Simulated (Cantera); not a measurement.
A Cantera script and its output.

```python
import numpy as np
import cantera as ct

gas = ct.Solution("gri30.yaml")


def delay(T, t_max=10):
    gas.TPX = T, 660000, {'C2H4': 1, 'O2': 1.58, 'N2': 4.26}
    reactor = ct.IdealGasConstPressureReactor(gas, clone=False)
    net = ct.ReactorNet([reactor])
    net.rtol, net.atol = 1e-8, 1e-16
    while net.time < t_max:
        t_old, T_old = net.time, reactor.T
        net.step()
        if reactor.T > T + 400:  # ignition: a rise of 400 K
            return t_old + (T + 400 - T_old) / (reactor.T - T_old) * (net.time - t_old)
    return np.nan


taus = []
for T in [1050, 1150, 1250, 1350, 1450, 1550, 1650, 1750]:
    taus.append(delay(T))
    print(f"T0 = {T:6g} K   tau = {taus[-1]:.4e} s")
```

Output:

```
T0 =   1050 K   tau = 2.8517e-02 s
T0 =   1150 K   tau = 2.8280e-03 s
T0 =   1250 K   tau = 2.2453e-04 s
T0 =   1350 K   tau = 3.0161e-05 s
T0 =   1450 K   tau = 8.2515e-06 s
T0 =   1550 K   tau = 3.9937e-06 s
T0 =   1650 K   tau = 2.4729e-06 s
T0 =   1750 K   tau = 1.7294e-06 s
```

Computed with Cantera and GRI-Mech 3.0 (53 species, 325 reactions). GRI-Mech 3.0 was tuned for natural gas; its chemistry of ethylene as a main component is partial and can be far from experiment.
